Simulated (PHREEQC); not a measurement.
PHREEQC input (ion-association model, phreeqc.dat):

```
SOLUTION 1
  temp 20
  units mol/kgw
  pH 7 charge
  Li 0.0019
  Si 0.0011
  C(4) 0.092
  Na 0.184
END
```

Output (species under 1e-12 mol/kgw left out):

```
Initial solution 1.

-----------------------------Solution composition------------------------------

	Elements           Molality       Moles

	C(4)              9.200e-02   9.200e-02
	Li                1.900e-03   1.900e-03
	Na                1.840e-01   1.840e-01
	Si                1.100e-03   1.100e-03

----------------------------Description of solution----------------------------

                                       pH  =  11.455      Charge balance
                                       pe  =   4.000
    Specific Conductance (µS/cm,  20°C)  = 10512
                        Density (g/cm³)  =   1.00844
                               Volume (L)  =   1.00146
                        Activity of water  =   0.996
                 Ionic strength (mol/kgw)  =   2.041e-01
                       Mass of water (kg)  =   1.000e+00
                 Total alkalinity (eq/kg)  =   1.859e-01
                       Total CO2 (mol/kg)  =   9.200e-02
                       Temperature (°C)  =  20.00
                  Electrical balance (eq)  =  -9.307e-16
 Percent error, 100*(Cat-|An|)/(Cat+|An|)  =  -0.00
                               Iterations  =  10
                                  Total H  = 1.110204e+02
                                  Total O  = 5.578936e+01

----------------------------Distribution of species----------------------------

                                               Log       Log       Log    mole V
   Species          Molality    Activity  Molality  Activity     Gamma  cm³/mol

   OH-             2.748e-03   1.943e-03    -2.561    -2.711    -0.150     -3.73
   H+              4.395e-12   3.508e-12   -11.357   -11.455    -0.098      0.00
   H2O             5.551e+01   9.958e-01     1.744    -0.002     0.000     18.05
C(4)          9.200e-02
   CO3-2           5.413e-02   1.681e-02    -1.267    -1.774    -0.508     -4.07
   NaCO3-          3.591e-02   2.684e-02    -1.445    -1.571    -0.126     -0.23
   HCO3-           1.876e-03   1.400e-03    -2.727    -2.854    -0.127     25.15
   NaHCO3          8.567e-05   8.980e-05    -4.067    -4.047     0.020      1.80
   CO2             1.134e-08   1.188e-08    -7.945    -7.925     0.020     34.19
Li            1.900e-03
   Li+             1.900e-03   1.438e-03    -2.721    -2.842    -0.121     -0.90
Na            1.840e-01
   Na+             1.480e-01   1.108e-01    -0.830    -0.955    -0.126     -1.19
   NaCO3-          3.591e-02   2.684e-02    -1.445    -1.571    -0.126     -0.23
   NaHCO3          8.567e-05   8.980e-05    -4.067    -4.047     0.020      1.80
Si            1.100e-03
   H3SiO4-         1.046e-03   7.517e-04    -2.980    -3.124    -0.144     28.21
   H2SiO4-2        3.356e-05   1.042e-05    -4.474    -4.982    -0.508     (0)
   H4SiO4          2.042e-05   2.140e-05    -4.690    -4.670     0.020     52.53

------------------------------Saturation indices-------------------------------

  Phase               SI** log IAP   log K(293 K,   1 atm)

  Chalcedony       -1.06     -4.67   -3.61  SiO2
  CO2(g)           -6.52     -7.93   -1.41  CO2
  H2(g)           -30.95    -34.04   -3.09  H2
  H2O(g)           -1.64     -0.00    1.63  H2O
  O2(g)           -23.09    -25.95   -2.85  O2
  Quartz           -0.61     -4.67   -4.06  SiO2
  SiO2(a)          -1.91     -4.67   -2.75  SiO2

**For a gas, SI = log10(fugacity). Fugacity = pressure * phi / 1 atm.
  For ideal gases, phi = 1.
```

Precipitation was switched off in this run. Rows of some solids may be left out of the saturation table. The pe isn't typed and stays at its default of 4, so the indices of metals, sulfur and redox gases mean little.
